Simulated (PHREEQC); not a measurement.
PHREEQC input (ion-association model, wateq4f.dat):

```
SOLUTION 1
  temp 25
  units mmol/kgw
  pH 2.61
  pe 11.8
  Na 1.71
  K 2.71
  Ca 29.5
  Mg 5.3
  Cl 18.3
  S(6) 31.2
  Al 0.0782
  O(0) 0.52
  Mn(2) 0.0528
  F 0.0145
  B 0.0394
END
```

Output (species under 1e-08 mol/kgw left out):

```
Initial solution 1.

-----------------------------Solution composition------------------------------

	Elements           Molality       Moles

	Al                7.820e-05   7.820e-05
	B                 3.940e-05   3.940e-05
	Ca                2.950e-02   2.950e-02
	Cl                1.830e-02   1.830e-02
	F                 1.450e-05   1.450e-05
	K                 2.710e-03   2.710e-03
	Mg                5.300e-03   5.300e-03
	Mn(2)             5.280e-05   5.280e-05
	Na                1.710e-03   1.710e-03
	O(0)              5.200e-04   5.200e-04
	S(6)              3.120e-02   3.120e-02

----------------------------Description of solution----------------------------

                                       pH  =   2.610
                                       pe  =  11.800
                        Activity of water  =   0.999
                 Ionic strength (mol/kgw)  =   9.362e-02
                       Mass of water (kg)  =   1.000e+00
                 Total alkalinity (eq/kg)  =  -5.125e-03
                       Temperature (°C)  =  25.00
                  Electrical balance (eq)  =  -1.230e-03
 Percent error, 100*(Cat-|An|)/(Cat+|An|)  =  -1.14
                               Iterations  =   9
                                  Total H  = 1.110177e+02
                                  Total O  = 5.563165e+01

---------------------------------Redox couples---------------------------------

	Redox couple             pe  Eh (volts)

	O(-2)/O(0)          18.0164      1.0658

----------------------------Distribution of species----------------------------

                                               Log       Log       Log    mole V
   Species          Molality    Activity  Molality  Activity     Gamma  cm³/mol

   H+              2.964e-03   2.455e-03    -2.528    -2.610    -0.082      0.00
   H2O             5.551e+01   9.986e-01     1.744    -0.001     0.000     18.07
Al            7.820e-05
   AlSO4+          4.652e-05   3.632e-05    -4.332    -4.440    -0.107     (0)
   AlF+2           1.167e-05   4.596e-06    -4.933    -5.338    -0.405     (0)
   Al+3            9.708e-06   1.777e-06    -5.013    -5.750    -0.737     (0)
   Al(SO4)2-       9.510e-06   7.425e-06    -5.022    -5.129    -0.107     (0)
   AlF2+           7.521e-07   5.958e-07    -6.124    -6.225    -0.101     (0)
   AlHSO4+2        2.083e-08   7.906e-09    -7.681    -8.102    -0.421     (0)
   AlOH+2          1.823e-08   7.181e-09    -7.739    -8.144    -0.405     (0)
B             3.940e-05
   H3BO3           3.940e-05   4.026e-05    -4.405    -4.395     0.009     (0)
Ca            2.950e-02
   Ca+2            1.951e-02   7.768e-03    -1.710    -2.110    -0.400     (0)
   CaSO4           9.805e-03   1.002e-02    -2.009    -1.999     0.009     (0)
   CaHSO4+         1.835e-04   1.441e-04    -3.736    -3.841    -0.105     (0)
   CaF+            2.206e-08   1.750e-08    -7.656    -7.757    -0.100     (0)
Cl            1.830e-02
   Cl-             1.830e-02   1.407e-02    -1.738    -1.852    -0.114     (0)
   MnCl+           1.054e-06   8.295e-07    -5.977    -6.081    -0.104     (0)
F             1.450e-05
   AlF+2           1.167e-05   4.596e-06    -4.933    -5.338    -0.405     (0)
   HF              9.319e-07   9.522e-07    -6.031    -6.021     0.009     (0)
   AlF2+           7.521e-07   5.958e-07    -6.124    -6.225    -0.101     (0)
   F-              3.374e-07   2.587e-07    -6.472    -6.587    -0.115     (0)
   MgF+            2.974e-08   2.322e-08    -7.527    -7.634    -0.107     (0)
   CaF+            2.206e-08   1.750e-08    -7.656    -7.757    -0.100     (0)
K             2.710e-03
   K+              2.596e-03   1.996e-03    -2.586    -2.700    -0.114     (0)
   KSO4-           1.144e-04   9.066e-05    -3.941    -4.043    -0.101     (0)
Mg            5.300e-03
   Mg+2            3.285e-03   1.359e-03    -2.484    -2.867    -0.383     (0)
   MgSO4           2.015e-03   2.059e-03    -2.696    -2.686     0.009     (0)
   MgF+            2.974e-08   2.322e-08    -7.527    -7.634    -0.107     (0)
Mn(2)         5.280e-05
   Mn+2            3.547e-05   1.447e-05    -4.450    -4.840    -0.389     (0)
   MnSO4           1.628e-05   1.663e-05    -4.788    -4.779     0.009     (0)
   MnCl+           1.054e-06   8.295e-07    -5.977    -6.081    -0.104     (0)
Na            1.710e-03
   Na+             1.657e-03   1.303e-03    -2.781    -2.885    -0.104     (0)
   NaSO4-          5.329e-05   4.222e-05    -4.273    -4.375    -0.101     (0)
O(0)          5.200e-04
   O2              2.600e-04   2.657e-04    -3.585    -3.576     0.009     (0)
S(6)          3.120e-02
   SO4-2           1.697e-02   6.464e-03    -1.770    -2.189    -0.419     (0)
   CaSO4           9.805e-03   1.002e-02    -2.009    -1.999     0.009     (0)
   MgSO4           2.015e-03   2.059e-03    -2.696    -2.686     0.009     (0)
   HSO4-           1.976e-03   1.543e-03    -2.704    -2.812    -0.107     (0)
   CaHSO4+         1.835e-04   1.441e-04    -3.736    -3.841    -0.105     (0)
   KSO4-           1.144e-04   9.066e-05    -3.941    -4.043    -0.101     (0)
   NaSO4-          5.329e-05   4.222e-05    -4.273    -4.375    -0.101     (0)
   AlSO4+          4.652e-05   3.632e-05    -4.332    -4.440    -0.107     (0)
   MnSO4           1.628e-05   1.663e-05    -4.788    -4.779     0.009     (0)
   Al(SO4)2-       9.510e-06   7.425e-06    -5.022    -5.129    -0.107     (0)
   AlHSO4+2        2.083e-08   7.906e-09    -7.681    -8.102    -0.421     (0)

------------------------------Saturation indices-------------------------------

  Phase               SI** log IAP   log K(298 K,   1 atm)

  Al(OH)3(a)       -8.72      2.08   10.80  Al(OH)3
  AlumK            -7.67    -12.84   -5.17  KAl(SO4)2:12H2O
  Alunite          -7.27     -8.67   -1.40  KAl3(SO4)2(OH)6
  Basaluminite    -21.80      0.90   22.70  Al4(OH)10SO4
  Birnessite      -14.40     29.20   43.60  MnO2
  Boehmite         -6.51      2.08    8.58  AlOOH
  Brucite         -14.49      2.35   16.84  Mg(OH)2
  Diaspore         -4.80      2.08    6.88  AlOOH
  Epsomite         -2.92     -5.06   -2.14  MgSO4:7H2O
  Fluorite         -4.68    -15.28  -10.60  CaF2
  Gibbsite         -6.03      2.08    8.11  Al(OH)3
  Gypsum            0.28     -4.30   -4.58  CaSO4:2H2O
  H2(g)           -28.82    -31.97   -3.15  H2
  H2O(g)           -1.51     -0.00    1.51  H2O
  Halite           -6.32     -4.74    1.58  NaCl
  Hausmannite     -31.07     29.96   61.03  Mn3O4
  Jurbanite        -2.10     -5.33   -3.23  AlOHSO4
  Manganite       -10.55     14.79   25.34  MnOOH
  Mirabilite       -6.85     -7.97   -1.11  Na2SO4:10H2O
  MnCl2:4H2O      -11.26     -8.55    2.71  MnCl2:4H2O
  MnSO4            -9.70     -7.03    2.67  MnSO4
  Nsutite         -13.36     29.20   42.56  MnO2
  O2(g)            -0.68     -3.58   -2.89  O2
  Portlandite     -19.69      3.11   22.80  Ca(OH)2
  Pyrochroite     -14.82      0.38   15.20  Mn(OH)2
  Pyrolusite      -12.18     29.20   41.38  MnO2
  Thenardite       -7.78     -7.96   -0.18  Na2SO4

**For a gas, SI = log10(fugacity). Fugacity = pressure * phi / 1 atm.
  For ideal gases, phi = 1.
```

This is a speciation only: nothing precipitates in the calculation. Saturation is exceeded, for instance for Gypsum; the values hold only as long as no solid forms. Complexes and solids missing from the database can't appear. Real BF4- forms and hydrolyses slowly; the run takes it at equilibrium. Fluoro complexes past AlF4- and FeF3 are missing from the database. Rows of some solids may be left out of the saturation table.
